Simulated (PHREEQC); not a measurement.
Part of a PHREEQC output (ion-association model, wateq4f.dat) (species under 1e-09 mol/kgw left out):

```
Initial solution 1.

-----------------------------Solution composition------------------------------

	Elements           Molality       Moles

	C(4)              6.700e-03   6.700e-03
	K                 5.740e-02   5.740e-02
	P                 1.600e-02   1.600e-02
	S(6)              1.400e-02   1.400e-02

----------------------------Description of solution----------------------------

                                       pH  =   6.818      Charge balance
                                       pe  =   4.000
                        Activity of water  =   0.998
                 Ionic strength (mol/kgw)  =   7.351e-02
                       Mass of water (kg)  =   1.000e+00
                 Total alkalinity (eq/kg)  =   1.340e-02
                       Total CO2 (mol/kg)  =   6.700e-03
                       Temperature (°C)  =  53.00
                  Electrical balance (eq)  =   6.963e-15
 Percent error, 100*(Cat-|An|)/(Cat+|An|)  =   0.00
                               Iterations  =   7
                                  Total H  = 1.110419e+02
                                  Total O  = 5.564506e+01

----------------------------Distribution of species----------------------------

                                               Log       Log       Log    mole V
   Species          Molality    Activity  Molality  Activity     Gamma  cm³/mol

   OH-             5.350e-07   4.145e-07    -6.272    -6.382    -0.111     (0)
   H+              1.830e-07   1.521e-07    -6.738    -6.818    -0.080      0.00
   H2O             5.551e+01   9.985e-01     1.744    -0.001     0.000     18.26
C(4)          6.700e-03
   HCO3-           5.440e-03   4.341e-03    -2.264    -2.362    -0.098     (0)
   CO2             1.255e-03   1.276e-03    -2.901    -2.894     0.007     (0)
   CO3-2           4.832e-06   1.959e-06    -5.316    -5.708    -0.392     (0)
K             5.740e-02
   K+              5.448e-02   4.232e-02    -1.264    -1.373    -0.110     (0)
   KSO4-           2.612e-03   2.084e-03    -2.583    -2.681    -0.098     (0)
   KHPO4-          3.130e-04   2.498e-04    -3.504    -3.602    -0.098     (0)
P             1.600e-02
   H2PO4-          8.050e-03   6.424e-03    -2.094    -2.192    -0.098     (0)
   HPO4-2          7.637e-03   3.027e-03    -2.117    -2.519    -0.402     (0)
   KHPO4-          3.130e-04   2.498e-04    -3.504    -3.602    -0.098     (0)
   H3PO4           1.919e-07   1.951e-07    -6.717    -6.710     0.007     (0)
   PO4-3           1.200e-07   1.497e-08    -6.921    -7.825    -0.904     (0)
S(6)          1.400e-02
   SO4-2           1.139e-02   4.484e-03    -1.944    -2.348    -0.405     (0)
   KSO4-           2.612e-03   2.084e-03    -2.583    -2.681    -0.098     (0)
   HSO4-           1.648e-07   1.298e-07    -6.783    -6.887    -0.104     (0)

------------------------------Saturation indices-------------------------------

  Phase               SI** log IAP   log K(326 K,   1 atm)

  CO2(g)           -1.16     -2.89   -1.73  CO2
  H2(g)           -21.64    -24.90   -3.26  H2
  H2O(g)           -0.85     -0.00    0.85  H2O
  O2(g)           -31.29    -34.33   -3.04  O2

**For a gas, SI = log10(fugacity). Fugacity = pressure * phi / 1 atm.
  For ideal gases, phi = 1.
```

Q: What share of the K does its main species hold, and what mean charge does dissolved K carry?

A: K+ holds 95 % of the K; over all its species the charge per K is 0.90.

No solid was allowed to form. H3PO4, which wateq4f.dat lacks, is added to it with the constant of phreeqc.dat. Away from 25 °C the constants follow the database's enthalpies or fits; those with neither stay at their 25 °C values. Rows of some solids may be left out of the saturation table. The pe isn't typed and stays at its default of 4, so the indices of metals, sulfur and redox gases mean little. Solids whose constants lack an enthalpy keep their 25 °C log K in the table.
